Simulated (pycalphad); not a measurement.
CALPHAD calculation (pycalphad, COST 507 light-alloy database (1999)), 1 atm. No gas phase is included, though pure Mn would boil below 2350 K. The database dates from 1999; later assessments differ in places, in temperatures and in the compounds included. Diffusion is slow at the low end, where real alloys seldom reach equilibrium.

Molar enthalpy of Si-7.536Mn (wt.%) in equilibrium (SER reference):

```
T (K)  H (kJ/mol)                 phases
-----  ----------  ---------------------
2350       101.12                 LIQUID
2200        96.92                 LIQUID
2050        92.72                 LIQUID
1900        88.51                 LIQUID
1750        84.31                 LIQUID
1675        82.20                 LIQUID
1600        42.60    DIAMOND_A4 + LIQUID
1450        31.70    DIAMOND_A4 + LIQUID
1375        24.79  DIAMOND_A4 + MN11SI19
1300        22.70  DIAMOND_A4 + MN11SI19
1150        18.62  DIAMOND_A4 + MN11SI19
1000        14.64  DIAMOND_A4 + MN11SI19
850         10.78  DIAMOND_A4 + MN11SI19
700          7.04  DIAMOND_A4 + MN11SI19
550          3.42  DIAMOND_A4 + MN11SI19
```

Cooling from 1675 K to 1375 K, across the freezing range, releases 57.4 kJ/mol, or 1970 J/g. The slope is 28 J/(mol K) in the liquid and 28 J/(mol K) just below the solidus, where it includes any heat of precipitation. Liquidus 1667 K, solidus 1417 K. Changes were sought between steps of 75 K, so a narrower field can be missed.

Database names, with the compositions (at.%) that they take in these runs: MN11SI19: Si 63 Mn 37. DIAMOND_A4 is diamond (Si).
